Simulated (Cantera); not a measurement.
Mixture: C2H4 : O2 : N2 = 1 : 4.11 : 15.5 (molar parts), equivalence ratio 0.73, at 3700000 Pa, adiabatic and at constant pressure. Ignition delay is the time to a rise of 400 K.

Computed with Cantera and GRI-Mech 3.0 (53 species, 325 reactions). GRI-Mech 3.0 was tuned for natural gas; its chemistry of ethylene as a main component is partial and can be far from experiment. The pressure lies above the range GRI-Mech 3.0 was tuned for (to about 10 atm).

Task: Predict: delay at 1225 K; delay at 1425 K; delay at 1625 K; delay at 1825 K; delay at 2025 K; apparent activation energy between 1825 and 2025 K.

Result: 
```
Property                                                Value
--------------------------------------------------  ---------
delay at 1225 K                                      0.631 ms
delay at 1425 K                                       17.3 µs
delay at 1625 K                                       1.53 µs
delay at 1825 K                                      0.534 µs
delay at 2025 K                                      0.284 µs
apparent activation energy between 1825 and 2025 K  97 kJ/mol
```
